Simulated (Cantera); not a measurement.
## Stirred combustor or abatement burner

A perfectly stirred reactor is fed with 6.67 % C2H4, 16.7 % O2, 76.7 % N2, equivalence ratio 1.2, at 130000 Pa; it is adiabatic with a 425 K inlet, and is followed from long to short residence time, starting on the burning branch (τ in s: 0.028, 0.013, 0.0063, 0.003, 0.0014, 0.00066, 0.00031, 0.00015, 7e-05, 3.3e-05).

Computed with Cantera and GRI-Mech 3.0 (53 species, 325 reactions). GRI-Mech 3.0 was tuned for natural gas; its chemistry of ethylene as a main component is partial and can be far from experiment.

```json
[
 {"τ (s)": "0.028", "T (K)": "2213", "x C2H4": "3.77e-6", "x O2": "0.000994", "x C2H2": "1.56e-5", "x C2H6": "9.97e-12", "x NO2": "2.40e-8", "x H2": "0.0145", "x NO": "0.000502"},
 {"τ (s)": "0.013", "T (K)": "2194", "x C2H4": "6.37e-6", "x O2": "0.00157", "x C2H2": "2.04e-5", "x C2H6": "1.90e-11", "x NO2": "2.61e-8", "x H2": "0.0148", "x NO": "0.000501"},
 {"τ (s)": "0.0063", "T (K)": "2170", "x C2H4": "1.05e-5", "x O2": "0.00237", "x C2H2": "2.66e-5", "x C2H6": "3.55e-11", "x NO2": "2.67e-8", "x H2": "0.0153", "x NO": "0.000476"},
 {"τ (s)": "0.0030", "T (K)": "2138", "x C2H4": "1.77e-5", "x O2": "0.00346", "x C2H2": "3.60e-5", "x C2H6": "7.10e-11", "x NO2": "2.55e-8", "x H2": "0.0159", "x NO": "0.000426"},
 {"τ (s)": "0.0014", "T (K)": "2099", "x C2H4": "3.12e-5", "x O2": "0.00487", "x C2H2": "5.16e-5", "x C2H6": "1.58e-10", "x NO2": "2.27e-8", "x H2": "0.0167", "x NO": "0.000354"},
 {"τ (s)": "0.00066", "T (K)": "2055", "x C2H4": "5.70e-5", "x O2": "0.00655", "x C2H2": "7.87e-5", "x C2H6": "3.94e-10", "x NO2": "1.89e-8", "x H2": "0.0175", "x NO": "0.000279"},
 {"τ (s)": "0.00031", "T (K)": "2007", "x C2H4": "0.000110", "x O2": "0.00865", "x C2H2": "0.000130", "x C2H6": "1.16e-9", "x NO2": "1.51e-8", "x H2": "0.0182", "x NO": "0.000209"},
 {"τ (s)": "0.00015", "T (K)": "1956", "x C2H4": "0.000226", "x O2": "0.0115", "x C2H2": "0.000232", "x C2H6": "4.08e-9", "x NO2": "1.17e-8", "x H2": "0.0188", "x NO": "0.000150"},
 {"τ (s)": "7.0e-5", "T (K)": "1885", "x C2H4": "0.000560", "x O2": "0.0172", "x C2H2": "0.000486", "x C2H6": "2.46e-8", "x NO2": "8.37e-9", "x H2": "0.0193", "x NO": "9.14e-5"},
 {"τ (s)": "3.3e-5", "T (K)": "425", "x C2H4": "0.0667", "x O2": "0.167", "x C2H2": "<1e-12", "x C2H6": "<1e-12", "x NO2": "<1e-12", "x H2": "<1e-12", "x NO": "<1e-12"}
]
```
x: mole fraction; the columns are a selection and need not sum to one.
